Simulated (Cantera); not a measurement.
Source: NASA polynomial tables (part measured, part estimated), evaluated in Cantera. Values are per mole of reaction as written; species without (g) are pure solids or liquids, kept so even where they would boil at 1 bar.

4 H(g) + Ni3S4 = 2 H2S(g) + Ni3S2

```tsv
T (K)	ΔH° (kJ)	ΔS° (J/K)	ΔG° (kJ)	log10 K
350	-831.4	-109.9	-793.0	118.34
400	(withheld)	(withheld)	(withheld)	(withheld)
450	-837.9	-126.1	-781.1	90.67
500	-841.2	-133.2	-774.6	80.92
550	(withheld)	(withheld)	(withheld)	(withheld)
600	(withheld)	(withheld)	(withheld)	(withheld)
```

**Question.** What belongs in the gaps?

**Answer.** 
- 400, ΔH° (kJ): -834.6
- 400, ΔS° (J/K): -118.4
- 400, ΔG° (kJ): -787.2
- 400, log10 K: 102.80
- 550, ΔH° (kJ): -844.7
- 550, ΔS° (J/K): -139.8
- 550, ΔG° (kJ): -767.8
- 550, log10 K: 72.92
- 600, ΔH° (kJ): -848.3
- 600, ΔS° (J/K): -146.1
- 600, ΔG° (kJ): -760.7
- 600, log10 K: 66.22
